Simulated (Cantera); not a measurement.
A perfectly stirred reactor is fed with C2H6 : O2 : N2 = 1 : 4.43 : 16.7 (molar parts), equivalence ratio 0.79, at 3.85 atm; it is adiabatic with a 450 K inlet, and is followed from long to short residence time, starting on the burning branch (τ in s: 0.1, 0.047, 0.022, 0.01, 0.0048, 0.0022, 0.001, 0.00048, 0.00022, 0.0001, 4.8e-05, 2.2e-05).

Cantera simulation using GRI-Mech 3.0 (53 species, 325 reactions); the numbers are that mechanism's predictions, not measurements.

What does this change do: N2 16.7 to 23 parts?


| quantity | before | after |
|---|---|---|
| blow-out, bracketed by the residence times tried | burning at 48.0 µs, out at 22.0 µs | burning at 0.220 ms, out at 0.100 ms |
| x(C2H6) at τ = 0.100 s | 1.37e-7 | 6.55e-7 |
| x(O2) at τ = 0.100 s | 0.0405 | 0.0321 |
| x(NO2) at τ = 0.100 s | 1.29e-6 | 8.88e-8 |
| x(CH3) at τ = 0.100 s | 3.64e-7 | 4.53e-7 |
| x(C2H4) at τ = 0.100 s | 4.20e-7 | 2.22e-6 |
| x(C2H6) at τ = 1.00 ms | 7.89e-6 | 1.87e-5 |
| x(O2) at τ = 1.00 ms | 0.0432 | 0.0345 |
| x(NO2) at τ = 1.00 ms | 1.48e-7 | 4.08e-8 |
| x(CH3) at τ = 1.00 ms | 9.29e-6 | 1.12e-5 |
| x(C2H4) at τ = 1.00 ms | 1.73e-5 | 3.49e-5 |
